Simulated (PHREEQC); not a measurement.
PHREEQC input (Pitzer model, pitzer.dat):

```
SOLUTION 1
  temp 85
  units mol/kgw
  pH 7 charge
  Cl 1.6
  Na 1.94
  S(6) 0.17
END
```

Output (species under 1e-12 mol/kgw left out):

```
Initial solution 1.

-----------------------------Solution composition------------------------------

	Elements           Molality       Moles

	Cl                1.600e+00   1.600e+00
	Na                1.940e+00   1.940e+00
	S(6)              1.700e-01   1.700e-01

----------------------------Description of solution----------------------------

                                       pH  =   6.561      Charge balance
                                       pe  =   4.000
    Specific Conductance (µS/cm,  85°C)  = 299710
                        Density (g/cm³)  =   1.04537
                               Volume (L)  =   1.06915
                        Activity of water  =   0.939
                 Ionic strength (mol/kgw)  =   2.110e+00
                       Mass of water (kg)  =   1.000e+00
                 Total alkalinity (eq/kg)  =   8.360e-14
                       Temperature (°C)  =  85.00
                  Electrical balance (eq)  =   3.216e-10
 Percent error, 100*(Cat-|An|)/(Cat+|An|)  =   0.00
                               Iterations  =  10
                         Gamma iterations  =   4
                      Osmotic coefficient  =   0.94072
                         Density of water  =   0.96861
                                  Total H  = 1.110124e+02
                                  Total O  = 5.618622e+01

----------------------------Distribution of species----------------------------

                                                    MacInnes  MacInnes
                                MacInnes       Log       Log       Log    mole V
   Species          Molality    Activity  Molality  Activity     Gamma  cm³/mol

   OH-             2.220e-06   1.094e-06    -5.654    -5.961    -0.307     -0.20
   H+              3.163e-07   2.748e-07    -6.500    -6.561    -0.061      0.00
   H2O             5.551e+01   9.391e-01     1.744    -0.027     0.000     18.60
Cl            1.600e+00
   Cl-             1.600e+00   9.066e-01     0.204    -0.043    -0.247     19.15
Na            1.940e+00
   Na+             1.940e+00   1.322e+00     0.288     0.121    -0.167      1.32
S(6)          1.700e-01
   SO4-2           1.700e-01   5.554e-03    -0.770    -2.255    -1.486     20.77
   HSO4-           1.904e-06   8.911e-07    -5.720    -6.050    -0.330     43.20

------------------------------Saturation indices-------------------------------

  Phase               SI** log IAP   log K(358 K,   1 atm)

  H2O(g)           -0.27     -0.03    0.25  H2O
  Halite           -1.53      0.08    1.61  NaCl
  Mirabilite       -2.54     -2.29    0.25  Na2SO4:10H2O
  Thenardite       -1.39     -2.01   -0.62  Na2SO4

**For a gas, SI = log10(fugacity). Fugacity = pressure * phi / 1 atm.
  For ideal gases, phi = 1.
```

No solid was allowed to form. Away from 25 °C the constants follow the database's enthalpies or fits; those with neither stay at their 25 °C values. Rows of some solids may be left out of the saturation table. The pe isn't typed and stays at its default of 4, so the indices of metals, sulfur and redox gases mean little. Solids whose constants lack an enthalpy keep their 25 °C log K in the table.
